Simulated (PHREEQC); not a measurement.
Part of a PHREEQC output (ion-association model, phreeqc.dat) (species under 1e-09 mol/kgw left out):

```
Initial solution 1.

-----------------------------Solution composition------------------------------

	Elements           Molality       Moles

	K                 4.530e-02   4.530e-02
	P                 2.430e-02   2.430e-02

----------------------------Description of solution----------------------------

                                       pH  =   7.637      Charge balance
                                       pe  =   4.000
    Specific Conductance (µS/cm,  55°C)  = 7777
                        Density (g/cm³)  =   0.98905
                               Volume (L)  =   1.01522
                        Activity of water  =   0.999
                 Ionic strength (mol/kgw)  =   6.488e-02
                       Mass of water (kg)  =   1.000e+00
                 Total alkalinity (eq/kg)  =   2.100e-02
                       Temperature (°C)  =  55.00
                  Electrical balance (eq)  =   2.876e-16
 Percent error, 100*(Cat-|An|)/(Cat+|An|)  =   0.00
                               Iterations  =   7
                                  Total H  = 1.110400e+02
                                  Total O  = 5.560342e+01

----------------------------Distribution of species----------------------------

                                               Log       Log       Log    mole V
   Species          Molality    Activity  Molality  Activity     Gamma  cm³/mol

   OH-             4.042e-06   3.166e-06    -5.393    -5.499    -0.106     -3.51
   H+              2.763e-08   2.309e-08    -7.559    -7.637    -0.078      0.00
   H2O             5.551e+01   9.988e-01     1.744    -0.001     0.000     18.28
K             4.530e-02
   K+              4.459e-02   3.501e-02    -1.351    -1.456    -0.105      9.88
   KHPO4-          7.070e-04   5.690e-04    -3.151    -3.245    -0.094     36.80
P             2.430e-02
   HPO4-2          2.028e-02   8.335e-03    -1.693    -2.079    -0.386      6.19
   H2PO4-          3.306e-03   2.661e-03    -2.481    -2.575    -0.094     32.73
   KHPO4-          7.070e-04   5.690e-04    -3.151    -3.245    -0.094     36.80
   PO4-3           2.356e-06   2.805e-07    -5.628    -6.552    -0.924    -24.29
   H3PO4           1.234e-08   1.252e-08    -7.909    -7.902     0.006     48.54

------------------------------Saturation indices-------------------------------

  Phase               SI** log IAP   log K(328 K,   1 atm)

  H2(g)           -23.40    -26.54   -3.14  H2
  H2O(g)           -0.81     -0.00    0.81  H2O
  O2(g)           -27.45    -30.50   -3.05  O2

**For a gas, SI = log10(fugacity). Fugacity = pressure * phi / 1 atm.
  For ideal gases, phi = 1.
```

**Question.** What share of the K does its main species hold, and what mean charge does dissolved K carry?

**Answer.** K+ holds 98 % of the K; over all its species the charge per K is 0.97.

This is a speciation only: nothing precipitates in the calculation. Species that the database lacks are ignored. Constants without temperature data keep their 25 °C values here. Rows of some solids may be left out of the saturation table. The pe isn't typed and stays at its default of 4, so the indices of metals, sulfur and redox gases mean little. Solids whose constants lack an enthalpy keep their 25 °C log K in the table.
